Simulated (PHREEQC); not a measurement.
NaOH is added in steps, without added water, to 1 kg of water holding 7.9 mmol/kgw HF, 110 mmol/kgw NH4HF2 and 0.19 mmol/kgw H2SiF6, at 40 °C. Oxygen is held at 0.21 atm. CO2 from the air is kept out. Nothing may precipitate in this run.

Base run: PHREEQC, ion-association model, wateq4f.dat. Each further column changes one thing. The table gives pH.

```
NaOH added (mol)   base  temperature from 40 to 20 °C  temperature from 40 to 5 °C  HF from 0.0079 to 0.00079 mol/kgw  solids may form
----------------  -----  ----------------------------  ---------------------------  ---------------------------------  ---------------
0                  3.21                          3.13                         3.08                               3.24             3.21
0.03125            3.49                          3.37                         3.31                               3.53             3.49
0.0625             3.80                          3.67                         3.58                               3.87             3.80
0.07812            4.01                          3.86                         3.75                               4.10             4.01
0.1094             4.77                          4.60                         4.47                               5.47             4.77
0.1406             8.33                          8.92                         9.42                               8.49             8.33
0.1719             8.90                          9.49                         9.99                               9.02             8.90
0.1875             9.15                          9.74                        10.24                               9.28             9.15
0.2188             9.90                         10.49                        10.99                              10.34             9.90
0.25              11.70                         12.33                        12.90                              11.83            11.70
```

wateq4f.dat counts part of the HF as a dimer, H2F2, which phreeqc.dat doesn't know; its constant is uncertain. At this temperature some constants are extrapolated from 25 °C, and those without enthalpy data are left unchanged. SiF6-2 is the database's only silicon fluoride. Solids allowed in the column 'solids may form': SiO2(a).
